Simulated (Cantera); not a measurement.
Input: 1 mol CH3F, 1.4 mol F2, 0.077 mol H2, equilibrated at 0.00340 bar.

Method: chemical equilibrium by Gibbs-energy minimisation in Cantera with the NASA 1993 tables (ideal gas, pure condensed phases). Candidate condensed phases: C, C6H6, C7H8, C8H18; 95 gas species. Rates play no part. All values below are at 2250 K.

Base state: HF 0.858, F 0.108, CF2 0.0314, CF 0.00149, CF4 0.000689, CF3 0.000229, H 0.000130 (mole fractions); condensed: C(graphite).

### Question
What changes in the equilibrium state with this change: CH3F replaced by CHF3?

### Answer
```tsv
species	before	after
F	0.108	0.486
HF	0.858	0.275
CF2	0.0314	0.161
CF4	0.000689	0.0711
CF3	0.000229	0.00526
H	0.000130	9.33e-6
CF	0.00149	0.00170
C(graphite), mol	0.876	0
```
Gases not in the tables: C2F6 and larger saturated fluorocarbons.
